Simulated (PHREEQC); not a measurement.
PHREEQC input (ion-association model, wateq4f.dat):

```
SOLUTION 1
  temp 25
  units mol/kgw
  pH 7 charge
  B 0.18018
  F 0.72072
  Cu(2) 0.09
END
```

Output (species under 1e-10 mol/kgw left out):

```
Initial solution 1.

-----------------------------Solution composition------------------------------

	Elements           Molality       Moles

	B                 1.802e-01   1.802e-01
	Cu(2)             9.000e-02   9.000e-02
	F                 7.207e-01   7.207e-01

----------------------------Description of solution----------------------------

                                       pH  =   2.545      Charge balance
                                       pe  =   4.000
                        Activity of water  =   0.995
                 Ionic strength (mol/kgw)  =   2.708e-01
                       Mass of water (kg)  =   1.000e+00
                 Total alkalinity (eq/kg)  =  -5.407e-01
                       Temperature (°C)  =  25.00
                  Electrical balance (eq)  =   1.618e-12
 Percent error, 100*(Cat-|An|)/(Cat+|An|)  =   0.00
                               Iterations  =  12
                                  Total H  = 1.110376e+02
                                  Total O  = 5.551869e+01

----------------------------Distribution of species----------------------------

                                               Log       Log       Log    mole V
   Species          Molality    Activity  Molality  Activity     Gamma  cm³/mol

   H+              3.627e-03   2.851e-03    -2.440    -2.545    -0.105      0.00
   H2O             5.551e+01   9.951e-01     1.744    -0.002     0.000     18.07
B             1.802e-01
   BF4-            1.711e-01   1.115e-01    -0.767    -0.953    -0.186     (0)
   BF3OH-          6.915e-03   4.507e-03    -2.160    -2.346    -0.186     (0)
   H3BO3           1.158e-03   1.233e-03    -2.936    -2.909     0.027     (0)
   BF2(OH)2-       1.039e-03   6.768e-04    -2.984    -3.170    -0.186     (0)
   BF(OH)3-        1.596e-06   1.040e-06    -5.797    -5.983    -0.186     (0)
   H2BO3-          3.818e-10   2.488e-10    -9.418    -9.604    -0.186     (0)
Cu(2)         9.000e-02
   Cu+2            8.861e-02   2.651e-02    -1.053    -1.577    -0.524     (0)
   CuF+            1.389e-03   1.023e-03    -2.857    -2.990    -0.133     (0)
   CuOH+           1.330e-07   9.254e-08    -6.876    -7.034    -0.158     (0)
   Cu2(OH)2+2      1.277e-08   3.747e-09    -7.894    -8.426    -0.533     (0)
F             7.207e-01
   BF4-            1.711e-01   1.115e-01    -0.767    -0.953    -0.186     (0)
   HF              8.515e-03   9.063e-03    -2.070    -2.043     0.027     (0)
   BF3OH-          6.915e-03   4.507e-03    -2.160    -2.346    -0.186     (0)
   F-              3.107e-03   2.120e-03    -2.508    -2.674    -0.166     (0)
   CuF+            1.389e-03   1.023e-03    -2.857    -2.990    -0.133     (0)
   BF2(OH)2-       1.039e-03   6.768e-04    -2.984    -3.170    -0.186     (0)
   H2F2            2.011e-04   2.140e-04    -3.697    -3.670     0.027     (0)
   HF2-            1.080e-04   7.371e-05    -3.966    -4.132    -0.166     (0)
   BF(OH)3-        1.596e-06   1.040e-06    -5.797    -5.983    -0.186     (0)

------------------------------Saturation indices-------------------------------

  Phase               SI** log IAP   log K(298 K,   1 atm)

  Cu(OH)2          -5.13      3.51    8.64  Cu(OH)2
  CuF2             -6.30     -6.92   -0.62  CuF2
  CuF2:2H2O        -2.38     -6.93   -4.55  CuF2:2H2O
  H2(g)           -13.09    -16.24   -3.15  H2
  H2O(g)           -1.51     -0.00    1.51  H2O
  O2(g)           -57.01    -59.90   -2.89  O2
  Tenorite         -4.11      3.51    7.62  CuO

**For a gas, SI = log10(fugacity). Fugacity = pressure * phi / 1 atm.
  For ideal gases, phi = 1.
```

This is a speciation only: nothing precipitates in the calculation. Real BF4- forms and hydrolyses slowly; the run takes it at equilibrium. Rows of some solids may be left out of the saturation table. The pe isn't typed and stays at its default of 4, so the indices of metals, sulfur and redox gases mean little.
